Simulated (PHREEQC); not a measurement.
PHREEQC input (ion-association model, wateq4f.dat):

```
SOLUTION_SPECIES
  PO4-3 + 3H+ = H3PO4  # constants of phreeqc.dat
    -log_k 21.721
    -delta_h -10.1 kJ
SOLUTION 1
  temp 20
  units mol/kgw
  pH 7 charge
  P 0.0776
  K 0.0036
  Na 0.148
END
```

Output (species under 1e-10 mol/kgw left out):

```
Initial solution 1.

-----------------------------Solution composition------------------------------

	Elements           Molality       Moles

	K                 3.600e-03   3.600e-03
	Na                1.480e-01   1.480e-01
	P                 7.760e-02   7.760e-02

----------------------------Description of solution----------------------------

                                       pH  =   8.092      Charge balance
                                       pe  =   4.000
                        Activity of water  =   0.996
                 Ionic strength (mol/kgw)  =   2.143e-01
                       Mass of water (kg)  =   1.000e+00
                 Total alkalinity (eq/kg)  =   7.400e-02
                       Temperature (°C)  =  20.00
                  Electrical balance (eq)  =   1.579e-12
 Percent error, 100*(Cat-|An|)/(Cat+|An|)  =   0.00
                               Iterations  =  10
                                  Total H  = 1.110936e+02
                                  Total O  = 5.581662e+01

----------------------------Distribution of species----------------------------

                                               Log       Log       Log    mole V
   Species          Molality    Activity  Molality  Activity     Gamma  cm³/mol

   OH-             1.187e-06   8.350e-07    -5.925    -6.078    -0.153     (0)
   H+              1.017e-08   8.100e-09    -7.993    -8.092    -0.099      0.00
   H2O             5.551e+01   9.962e-01     1.744    -0.002     0.000     18.05
K             3.600e-03
   K+              3.471e-03   2.459e-03    -2.460    -2.609    -0.150     (0)
   KHPO4-          1.292e-04   9.606e-05    -3.889    -4.017    -0.129     (0)
Na            1.480e-01
   Na+             1.424e-01   1.057e-01    -0.846    -0.976    -0.130     (0)
   NaHPO4-         5.553e-03   4.129e-03    -2.255    -2.384    -0.129     (0)
P             7.760e-02
   HPO4-2          6.829e-02   2.004e-02    -1.166    -1.698    -0.533     (0)
   NaHPO4-         5.553e-03   4.129e-03    -2.255    -2.384    -0.129     (0)
   H2PO4-          3.617e-03   2.689e-03    -2.442    -2.570    -0.129     (0)
   KHPO4-          1.292e-04   9.606e-05    -3.889    -4.017    -0.129     (0)
   PO4-3           1.590e-05   1.007e-06    -4.799    -5.997    -1.198     (0)
   H3PO4           2.873e-09   3.019e-09    -8.542    -8.520     0.021     (0)

------------------------------Saturation indices-------------------------------

  Phase               SI** log IAP   log K(293 K,   1 atm)

  H2(g)           -24.18    -27.31   -3.13  H2
  H2O(g)           -1.64     -0.00    1.64  H2O
  O2(g)           -36.55    -39.40   -2.85  O2

**For a gas, SI = log10(fugacity). Fugacity = pressure * phi / 1 atm.
  For ideal gases, phi = 1.
```

Precipitation was switched off in this run. H3PO4, which wateq4f.dat lacks, is added to it with the constant of phreeqc.dat. Rows of some solids may be left out of the saturation table. The pe isn't typed and stays at its default of 4, so the indices of metals, sulfur and redox gases mean little.
